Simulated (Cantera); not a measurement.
Input (Python, Cantera):

```python
import numpy as np
import cantera as ct

gas = ct.Solution("gri30.yaml")
gas.TPX = 450, 100000, {'C2H6': 1, 'O2': 2.92, 'N2': 11}
flame = ct.FreeFlame(gas, width=0.04)
flame.set_refine_criteria(ratio=3, slope=0.08, curve=0.16)
flame.transport_model = "mixture-averaged"
flame.solve(loglevel=0, auto=True)
flame.transport_model = "multicomponent"
flame.soret_enabled = False
flame.solve(loglevel=0, refine_grid=True)
z, T = flame.grid, flame.T
thick = (T[-1] - T[0]) / np.gradient(T, z).max()
show = ['C2H6', 'O2', 'NO', 'C2H', 'CH2O', 'CO2']
print(f"laminar burning velocity  {flame.velocity[0] * 100:.3f} cm/s")
print(f"burnt temperature         {T[-1]:.1f} K")
print(f"thermal thickness         {thick * 1e3:.4f} mm")
print(f"grid points               {len(z)}")
z0 = z[flame.heat_release_rate.argmax()]
print(f"{'z/mm':>9s}{'T/K':>9s}{'u/(m/s)':>9s}" + "".join(f"{s:>11s}" for s in show))
rows = []
for k in (-3, -2, -1.5, -1, -0.5, -0.25, 0, 0.25, 0.5, 1, 2, 4, 8):
    zz = z0 + k * thick
    rows.append([k * thick, np.interp(zz, z, T), np.interp(zz, z, flame.velocity),
                 *(np.interp(zz, z, flame.X[gas.species_index(s)]) for s in show)])
    print(f"{rows[-1][0] * 1e3:9.3f}{rows[-1][1]:9.1f}{rows[-1][2]:9.3f}" + "".join(f"{x:11.3e}" for x in rows[-1][3:]))
```

Result:

```
laminar burning velocity  80.607 cm/s
burnt temperature         2277.9 K
thermal thickness         0.3281 mm
grid points               145
     z/mm      T/K  u/(m/s)       C2H6         O2         NO        C2H       CH2O        CO2
   -0.984    450.1    0.807  6.693e-02  1.954e-01  2.221e-10  1.162e-19  9.324e-08  1.609e-07
   -0.656    452.2    0.814  6.673e-02  1.946e-01  3.640e-09  6.687e-19  2.231e-06  3.993e-06
   -0.492    459.9    0.830  6.643e-02  1.933e-01  1.754e-08 -5.707e-18  1.259e-05  2.298e-05
   -0.328    530.0    0.968  6.464e-02  1.861e-01  2.137e-07  1.152e-16  1.751e-04  3.418e-04
   -0.164    978.6    1.844  4.573e-02  1.443e-01  3.898e-06  1.122e-10  1.802e-03  4.776e-03
   -0.082   1412.9    2.733  1.934e-02  9.927e-02  9.979e-06  5.639e-08  2.106e-03  1.236e-02
    0.000   1802.7    3.558  1.281e-03  5.085e-02  1.995e-05  2.843e-06  7.760e-04  2.477e-02
    0.082   1975.9    3.909  5.246e-06  2.254e-02  3.467e-05  3.334e-06  1.243e-04  3.864e-02
    0.164   2022.7    3.989  5.458e-09  1.186e-02  4.646e-05  4.185e-07  1.055e-05  4.971e-02
    0.328   2058.0    4.036  5.668e-14  6.690e-03  5.630e-05  2.066e-09  4.754e-08  6.081e-02
    0.656   2098.1    4.098  1.008e-17  4.949e-03  6.255e-05  1.541e-12  5.408e-10  6.577e-02
    1.312   2147.6    4.182  3.427e-18  3.594e-03  6.985e-05  7.883e-18  4.931e-10  6.736e-02
    2.625   2198.4    4.267  3.869e-18  2.241e-03  8.000e-05  2.514e-18  4.804e-10  6.864e-02
```

Cantera simulation using GRI-Mech 3.0 (53 species, 325 reactions); the numbers are that mechanism's predictions, not measurements. Burning velocities carry a grid error of a few per cent, more on coarse grids.
